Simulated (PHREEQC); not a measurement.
## Brackish or sea water (model solution)

A made-up water analysis in mg/kgw, 25 °C, pH 7.42: Na 4050; K 5.31; Ca 158; Mg 87.2; Cl 6440; S(6) as SO4 849; Alkalinity as HCO3 11.7; Br 42.6; Sr 56.3.

Cl is adjusted to close the charge balance.
Valence states are taken as typed.

All values are PHREEQC results (Pitzer model, pitzer.dat), not measurements.

Precipitation was switched off in this run.

**Question.** What activity of water, osmotic coefficient does the model give?

**Answer.** activity of water 0.994; osmotic coefficient 0.909.

**Question.** In which forms is C present?

**Answer.** HCO3- 93 %, CO2 6.1 % of the C.

Examples of supersaturated solids here: Celestite. Others may be too. Species that the database lacks are ignored.
